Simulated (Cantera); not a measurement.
# Adiabatic ignition

An adiabatic, constant-pressure homogeneous reactor starts with C2H4 : O2 : N2 = 1 : 4.92 : 16.7 (molar parts), equivalence ratio 0.61, at 1625 K and 2.90 bar.

Computed with Cantera and GRI-Mech 3.0 (53 species, 325 reactions). GRI-Mech 3.0 was tuned for natural gas; its chemistry of ethylene as a main component is partial and can be far from experiment.

```
t (s)     T (K)  x C2H4    x O2   x H2O2   x C2H6     x H2       x O
--------  -----  ------  ------  -------  -------  -------  --------
7.00e-6    1690  0.0327   0.203  5.32e-5  2.92e-5  0.00419  0.000563
2.03e-5    2494  <1e-12  0.0881  2.58e-7   <1e-12  0.00626    0.0211
5.91e-5    2725  <1e-12  0.0864  3.36e-7   <1e-12  0.00372    0.0111
0.000172   2781  <1e-12  0.0846  4.42e-7   <1e-12  0.00305   0.00871
0.000499   2775  <1e-12  0.0820  4.33e-7   <1e-12  0.00303   0.00832
0.00145    2765  <1e-12  0.0782  4.19e-7   <1e-12  0.00299   0.00781
0.00421    2761  <1e-12  0.0768  4.13e-7   <1e-12  0.00298   0.00762
0.0122     2761  <1e-12  0.0768  4.13e-7   <1e-12  0.00298   0.00762
0.0355     2761  <1e-12  0.0768  4.13e-7   <1e-12  0.00298   0.00762
0.103      2761  <1e-12  0.0768  4.13e-7   <1e-12  0.00298   0.00762
0.300      2761  <1e-12  0.0768  4.13e-7   <1e-12  0.00298   0.00762
```
x: mole fraction; the columns are a selection and need not sum to one.

```yaml
time_of_steepest_temperature_rise: 8.89 µs
temperature at 0.300 s: 2761 K
equilibrium_temperature: 2761 K
x(C2H4) at 0.300 s: <1e-12 (gas-phase equilibrium <1e-12)
x(O2) at 0.300 s: 0.0768 (gas-phase equilibrium 0.0768)
x(H2O2) at 0.300 s: 4.13e-7 (gas-phase equilibrium 4.13e-7)
```
